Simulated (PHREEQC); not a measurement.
A solution holds 0.019 mol HF and 0.0017 mol K2HPO4 per kg of water, at 25 °C. It is in equilibrium with CO2 at log p = -3.4 (atm). Otherwise closed; pH follows from the charge balance.

Computed with PHREEQC (ion-association model, phreeqc.dat).

```tsv
quantity	before	after
pH	2.63	3.86
ionic strength (mol/kgw)	0.00592	0.000175
HF (mol/kgw)	0.0141	3.22e-5
F- (mol/kgw)	0.00439	0.000158
H2PO4- (mol/kgw)	0.00129	1.67e-5
H3PO4 (mol/kgw)	0.000410	3.34e-7
```

Problem. Which change was made?
A) HF from 0.019 to 0.0038 mol/kgw
B) diluted 100-fold with water
C) diluted 5-fold with water
D) 0.0021 mol/kgw NaCl added
E) HF from 0.019 to 0.0095 mol/kgw

Solution. B, diluted 100-fold with water

No solid was allowed to form.
